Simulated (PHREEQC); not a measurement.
PHREEQC input (ion-association model, phreeqc.dat):

```
SOLUTION 1
  temp 25
  units mol/kgw
  pH 7 charge
  N(5) 0.198
  Cu(2) 0.099
  Cl 0.04
  K 0.01
END
```

Output (species under 1e-10 mol/kgw left out):

```
Initial solution 1.

-----------------------------Solution composition------------------------------

	Elements           Molality       Moles

	Cl                4.000e-02   4.000e-02
	Cu(2)             9.900e-02   9.900e-02
	K                 1.000e-02   1.000e-02
	N(5)              1.980e-01   1.980e-01

----------------------------Description of solution----------------------------

                                       pH  =   1.632      Charge balance
                                       pe  =   4.000
    Specific Conductance (µS/cm,  25°C)  = 27047
                        Density (g/cm³)  =   1.01307
                               Volume (L)  =   1.00724
                        Activity of water  =   0.994
                 Ionic strength (mol/kgw)  =   3.315e-01
                       Mass of water (kg)  =   1.000e+00
                 Total alkalinity (eq/kg)  =  -3.000e-02
                       Temperature (°C)  =  25.00
                  Electrical balance (eq)  =   1.805e-09
 Percent error, 100*(Cat-|An|)/(Cat+|An|)  =   0.00
                               Iterations  =   8
                                  Total H  = 1.110424e+02
                                  Total O  = 5.610022e+01

----------------------------Distribution of species----------------------------

                                               Log       Log       Log    mole V
   Species          Molality    Activity  Molality  Activity     Gamma  cm³/mol

   H+              3.000e-02   2.336e-02    -1.523    -1.632    -0.109      0.00
   H2O             5.551e+01   9.936e-01     1.744    -0.003     0.000     18.07
Cl            4.000e-02
   Cl-             3.724e-02   2.527e-02    -1.429    -1.597    -0.168     18.57
   CuCl+           2.710e-03   1.844e-03    -2.567    -2.734    -0.167      1.36
   CuCl2           2.319e-05   2.503e-05    -4.635    -4.602     0.033     31.02
   CuCl3-          3.297e-09   2.244e-09    -8.482    -8.649    -0.167     (0)
Cu(2)         9.900e-02
   Cu+2            9.627e-02   2.712e-02    -1.017    -1.567    -0.550    -25.59
   CuCl+           2.710e-03   1.844e-03    -2.567    -2.734    -0.167      1.36
   CuCl2           2.319e-05   2.503e-05    -4.635    -4.602     0.033     31.02
   CuOH+           1.695e-08   1.154e-08    -7.771    -7.938    -0.167     (0)
   CuCl3-          3.297e-09   2.244e-09    -8.482    -8.649    -0.167     (0)
   Cu2(OH)2+2      2.031e-10   5.823e-11    -9.692   -10.235    -0.543     (0)
K             1.000e-02
   K+              1.000e-02   6.734e-03    -2.000    -2.172    -0.172      9.45
N(5)          1.980e-01
   NO3-            1.980e-01   1.286e-01    -0.703    -0.891    -0.187     30.03

------------------------------Saturation indices-------------------------------

  Phase               SI** log IAP   log K(298 K,   1 atm)

  H2(g)           -11.31    -14.41   -3.10  H2
  H2O(g)           -1.51     -0.00    1.50  H2O
  O2(g)           -60.67    -63.56   -2.89  O2
  Sylvite          -4.67     -3.77    0.90  KCl

**For a gas, SI = log10(fugacity). Fugacity = pressure * phi / 1 atm.
  For ideal gases, phi = 1.
```

No solid was allowed to form. Species that the database lacks are ignored. Rows of some solids may be left out of the saturation table. The pe isn't typed and stays at its default of 4, so the indices of metals, sulfur and redox gases mean little.
